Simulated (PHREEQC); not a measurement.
PHREEQC input (ion-association model, phreeqc.dat):

```
SOLUTION 1
  temp 45
  units mg/kgw
  pH 4.08
  pe 8.9
  Na 804
  K 94.5
  Ca 162
  Mg 107
  Cl 696
  S(6) 2230 as SO4
  Fe(3) 274
  Br 15.8
  O(0) 3.3
  Si 0.357 as SiO2
  Cu(2) 2.25
  Pb 11.8
END
```

Output (species under 1e-12 mol/kgw left out):

```
Initial solution 1.

-----------------------------Solution composition------------------------------

	Elements           Molality       Moles

	Br                1.977e-04   1.977e-04
	Ca                4.042e-03   4.042e-03
	Cl                1.963e-02   1.963e-02
	Cu(2)             3.541e-05   3.541e-05
	Fe(3)             4.906e-03   4.906e-03
	K                 2.417e-03   2.417e-03
	Mg                4.401e-03   4.401e-03
	Na                3.497e-02   3.497e-02
	O(0)              2.063e-04   2.063e-04
	Pb                5.695e-05   5.695e-05
	S(6)              2.321e-02   2.321e-02
	Si                5.942e-06   5.942e-06

----------------------------Description of solution----------------------------

                                       pH  =   4.080
                                       pe  =   8.900
    Specific Conductance (µS/cm,  45°C)  = 7891
                        Density (g/cm³)  =   0.99407
                               Volume (L)  =   1.01054
                        Activity of water  =   0.998
                 Ionic strength (mol/kgw)  =   7.825e-02
                       Mass of water (kg)  =   1.000e+00
                 Total alkalinity (eq/kg)  =  -1.829e-03
                       Temperature (°C)  =  45.00
                  Electrical balance (eq)  =  -5.062e-03
 Percent error, 100*(Cat-|An|)/(Cat+|An|)  =  -4.68
                               Iterations  =   7
                                  Total H  = 1.110209e+02
                                  Total O  = 5.560750e+01

---------------------------------Redox couples---------------------------------

	Redox couple             pe  Eh (volts)

	O(-2)/O(0)          14.8929      0.9401

----------------------------Distribution of species----------------------------

                                               Log       Log       Log    mole V
   Species          Molality    Activity  Molality  Activity     Gamma  cm³/mol

   H+              1.002e-04   8.318e-05    -3.999    -4.080    -0.081      0.00
   OH-             6.264e-10   4.843e-10    -9.203    -9.315    -0.112     -3.41
   H2O             5.551e+01   9.985e-01     1.744    -0.001     0.000     18.19
Br            1.977e-04
   Br-             1.976e-04   1.514e-04    -3.704    -3.820    -0.116     25.34
   PbBr+           1.091e-07   8.605e-08    -6.962    -7.065    -0.103     (0)
   PbBr2           4.408e-12   4.488e-12   -11.356   -11.348     0.008     (0)
Ca            4.042e-03
   Ca+2            2.588e-03   1.050e-03    -2.587    -2.979    -0.392    -17.39
   CaSO4           1.453e-03   1.479e-03    -2.838    -2.830     0.008      8.08
   CaHSO4+         1.424e-06   1.123e-06    -5.846    -5.950    -0.103     (0)
   CaOH+           2.654e-12   2.093e-12   -11.576   -11.679    -0.103     (0)
Cl            1.963e-02
   Cl-             1.962e-02   1.525e-02    -1.707    -1.817    -0.109     18.55
   PbCl+           8.716e-06   6.872e-06    -5.060    -5.163    -0.103      8.68
   FeCl+2          3.098e-06   1.221e-06    -5.509    -5.913    -0.404     (0)
   CuCl+           1.137e-06   8.865e-07    -5.944    -6.052    -0.108     -3.05
   PbCl2           1.149e-07   1.170e-07    -6.940    -6.932     0.008     36.23
   FeCl2+          5.794e-08   4.591e-08    -7.237    -7.338    -0.101     (0)
   CuCl2           8.733e-09   8.891e-09    -8.059    -8.051     0.008     49.01
   PbCl3-          2.018e-09   1.591e-09    -8.695    -8.798    -0.103     68.01
   FeCl3           6.875e-11   7.000e-11   -10.163   -10.155     0.008     (0)
   PbCl4-2         3.473e-11   1.342e-11   -10.459   -10.872    -0.413    104.61
Cu(2)         3.541e-05
   Cu+2            2.071e-05   8.627e-06    -4.684    -5.064    -0.380    -26.27
   CuSO4           1.355e-05   1.379e-05    -4.868    -4.860     0.008     15.02
   CuCl+           1.137e-06   8.865e-07    -5.944    -6.052    -0.108     -3.05
   CuCl2           8.733e-09   8.891e-09    -8.059    -8.051     0.008     49.01
   CuOH+           1.328e-09   1.036e-09    -8.877    -8.985    -0.108     (0)
   Cu(OH)2         2.551e-11   2.598e-11   -10.593   -10.585     0.008     (0)
   Cu2(OH)2+2      7.811e-12   3.018e-12   -11.107   -11.520    -0.413     (0)
Fe(3)         4.906e-03
   Fe(OH)2+        3.472e-03   2.767e-03    -2.459    -2.558    -0.099     (0)
   FeOH+2          8.677e-04   3.419e-04    -3.062    -3.466    -0.404     (0)
   FeSO4+          2.110e-04   1.672e-04    -3.676    -3.777    -0.101     (0)
   Fe2(OH)2+4      6.511e-05   1.450e-06    -4.186    -5.839    -1.652     (0)
   Fe3(OH)4+5      5.674e-05   1.487e-07    -4.246    -6.828    -2.582     (0)
   Fe(SO4)2-       3.434e-05   2.707e-05    -4.464    -4.567    -0.103     (0)
   Fe(OH)3         9.513e-06   9.686e-06    -5.022    -5.014     0.008     (0)
   Fe+3            7.786e-06   1.463e-06    -5.109    -5.835    -0.726     (0)
   FeCl+2          3.098e-06   1.221e-06    -5.509    -5.913    -0.404     (0)
   FeHSO4+2        1.017e-07   3.929e-08    -6.993    -7.406    -0.413     (0)
   FeCl2+          5.794e-08   4.591e-08    -7.237    -7.338    -0.101     (0)
   Fe(OH)4-        2.827e-10   2.252e-10    -9.549    -9.647    -0.099     (0)
   FeCl3           6.875e-11   7.000e-11   -10.163   -10.155     0.008     (0)
K             2.417e-03
   K+              2.269e-03   1.759e-03    -2.644    -2.755    -0.111      9.73
   KSO4-           1.480e-04   1.179e-04    -3.830    -3.928    -0.099     34.62
Mg            4.401e-03
   MgSO4           2.284e-03   2.326e-03    -2.641    -2.633     0.008      6.42
   Mg+2            2.117e-03   8.898e-04    -2.674    -3.051    -0.376    -21.84
   MgOH+           2.606e-10   2.107e-10    -9.584    -9.676    -0.092     (0)
Na            3.497e-02
   Na+             3.367e-02   2.669e-02    -1.473    -1.574    -0.101     -0.35
   NaSO4-          1.301e-03   1.036e-03    -2.886    -2.984    -0.099     15.08
O(0)          2.063e-04
   O2              1.031e-04   1.050e-04    -3.987    -3.979     0.008     31.67
Pb            5.695e-05
   PbSO4           2.703e-05   2.752e-05    -4.568    -4.560     0.008     (0)
   Pb+2            1.841e-05   7.112e-06    -4.735    -5.148    -0.413    -15.10
   PbCl+           8.716e-06   6.872e-06    -5.060    -5.163    -0.103      8.68
   Pb(SO4)2-2      2.572e-06   9.937e-07    -5.590    -6.003    -0.413     (0)
   PbCl2           1.149e-07   1.170e-07    -6.940    -6.932     0.008     36.23
   PbBr+           1.091e-07   8.605e-08    -6.962    -7.065    -0.103     (0)
   PbOH+           2.112e-09   1.665e-09    -8.675    -8.779    -0.103     (0)
   PbCl3-          2.018e-09   1.591e-09    -8.695    -8.798    -0.103     68.01
   PbCl4-2         3.473e-11   1.342e-11   -10.459   -10.872    -0.413    104.61
   PbBr2           4.408e-12   4.488e-12   -11.356   -11.348     0.008     (0)
   Pb2OH+3         2.253e-12   2.651e-13   -11.647   -12.577    -0.929     (0)
S(6)          2.321e-02
   SO4-2           1.759e-02   6.881e-03    -1.755    -2.162    -0.408     17.09
   MgSO4           2.284e-03   2.326e-03    -2.641    -2.633     0.008      6.42
   CaSO4           1.453e-03   1.479e-03    -2.838    -2.830     0.008      8.08
   NaSO4-          1.301e-03   1.036e-03    -2.886    -2.984    -0.099     15.08
   FeSO4+          2.110e-04   1.672e-04    -3.676    -3.777    -0.101     (0)
   KSO4-           1.480e-04   1.179e-04    -3.830    -3.928    -0.099     34.62
   HSO4-           1.128e-04   8.891e-05    -3.948    -4.051    -0.103     41.43
   Fe(SO4)2-       3.434e-05   2.707e-05    -4.464    -4.567    -0.103     (0)
   PbSO4           2.703e-05   2.752e-05    -4.568    -4.560     0.008     (0)
   CuSO4           1.355e-05   1.379e-05    -4.868    -4.860     0.008     15.02
   Pb(SO4)2-2      2.572e-06   9.937e-07    -5.590    -6.003    -0.413     (0)
   CaHSO4+         1.424e-06   1.123e-06    -5.846    -5.950    -0.103     (0)
   FeHSO4+2        1.017e-07   3.929e-08    -6.993    -7.406    -0.413     (0)
Si            5.942e-06
   H4SiO4          5.942e-06   6.050e-06    -5.226    -5.218     0.008     50.76
   H3SiO4-         2.540e-11   1.981e-11   -10.595   -10.703    -0.108     28.42

------------------------------Saturation indices-------------------------------

  Phase               SI** log IAP   log K(318 K,   1 atm)

  Anglesite         0.38     -7.31   -7.69  PbSO4
  Chalcedony       -1.88     -5.22   -3.33  SiO2
  Chrysotile      -24.98      4.89   29.87  Mg3Si2O5(OH)4
  Fe(OH)3(a)        1.51      6.40    4.89  Fe(OH)3
  Goethite          8.07      6.40   -1.67  FeOOH
  Gypsum           -0.53     -5.14   -4.61  CaSO4:2H2O
  H2(g)           -26.06    -29.19   -3.13  H2
  H2O(g)           -1.03     -0.00    1.03  H2O
  Halite           -4.98     -3.39    1.59  NaCl
  Hematite         18.24     12.81   -5.43  Fe2O3
  Jarosite-K       10.54     -0.11  -10.65  KFe3(SO4)2(OH)6
  O2(g)            -0.97     -3.98   -3.01  O2
  Pb(OH)2          -4.49      3.01    7.51  Pb(OH)2
  Quartz           -1.51     -5.22   -3.70  SiO2
  Sepiolite       -20.70     -5.44   15.27  Mg2Si3O7.5OH:3H2O
  Sepiolite(d)    -24.10     -5.44   18.66  Mg2Si3O7.5OH:3H2O
  SiO2(a)          -2.66     -5.22   -2.56  SiO2
  Sylvite          -5.57     -4.57    0.99  KCl
  Talc            -24.81     -5.54   19.26  Mg3Si4O10(OH)2

**For a gas, SI = log10(fugacity). Fugacity = pressure * phi / 1 atm.
  For ideal gases, phi = 1.
```

This is a speciation only: nothing precipitates in the calculation. Examples of supersaturated solids here: Jarosite-K, Anglesite. Others may be too. Constants without temperature data keep their 25 °C values here. Rows of some solids may be left out of the saturation table. The printed conductance leaves out ions that have no diffusion coefficient in the database. Solids whose constants lack an enthalpy keep their 25 °C log K in the table.
